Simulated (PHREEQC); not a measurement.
Make-up at 25 °C: 0.034 mol/kgw Pb(NO3)2, 0.073 mol/kgw ZnCl2, 0.41 mol/kgw NaH2PO4, 0.021 mol/kgw Na2SO4 and 0.027 mol/kgw ZnBr2. Closed to the air; pH follows from the charge balance.

All values are PHREEQC results (ion-association model, wateq4f.dat), not measurements.

The pH comes out as 4.26, the ionic strength is 0.775 mol/kgw and the activity of water comes out as 0.979.

```json
[
 {"species": "Na+", "molality": "0.448", "activity": "0.317", "log γ": "-0.150"},
 {"species": "H2PO4-", "molality": "0.406", "activity": "0.271", "log γ": "-0.175"},
 {"species": "Cl-", "molality": "0.125", "activity": "0.0768", "log γ": "-0.212"},
 {"species": "Zn+2", "molality": "0.0871", "activity": "0.0192", "log γ": "-0.657"},
 {"species": "NO3-", "molality": "0.0658", "activity": "0.0379", "log γ": "-0.240"},
 {"species": "Br-", "molality": "0.0457", "activity": "0.0347", "log γ": "-0.120"}
]
```

This is a speciation only: nothing precipitates in the calculation. Examples of supersaturated solids here: Clpyromorphite, Hxypyromorphite. Others may be too. Caution: at this ionic strength the ion-association model is outside its range; a Pitzer model would be the better tool where its parameters exist. H3PO4, which wateq4f.dat lacks, is added to it with the constant of phreeqc.dat. The database has no phosphate complexes of Pb, Zn.
